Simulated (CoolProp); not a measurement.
CHF3 (R23) at 433.94 K and 0.687 MPa flows at 0.62 m/s in a round tube of 1 mm bore and 15 µm roughness, fully developed (64/Re and Nu = 3.66 if laminar; Colebrook and Gnielinski if turbulent). Each further row changes one setting.

Computed with CoolProp (reference Helmholtz-energy equation of state, Penoncello 2003).

| case | Reynolds number | Darcy friction factor | pressure drop (Pa/m) | heat-transfer coefficient (W/(m² K)) | mass flow (kg/h) |
|---|---|---|---|---|---|
| as stated | 400 | … | … | 78.8 | … |
| velocity 1.24 m/s | 799 | 0.0801 | … | 78.8 | … |
| diameter 2 mm | 799 | 0.0801 | … | … | 0.0947 |

**Question.** Some entries are withheld; supply them.

**Answer.** 
- as stated, Darcy friction factor: 0.160
- as stated, pressure drop (Pa/m): 416
- as stated, mass flow (kg/h): 0.0237
- velocity 1.24 m/s, pressure drop (Pa/m): 831
- velocity 1.24 m/s, mass flow (kg/h): 0.0474
- diameter 2 mm, pressure drop (Pa/m): 104
- diameter 2 mm, heat-transfer coefficient (W/(m² K)): 39.4

Viscosity comes from a separate model (Shan 2000). Thermal conductivity comes from a separate model (Shan 2000).
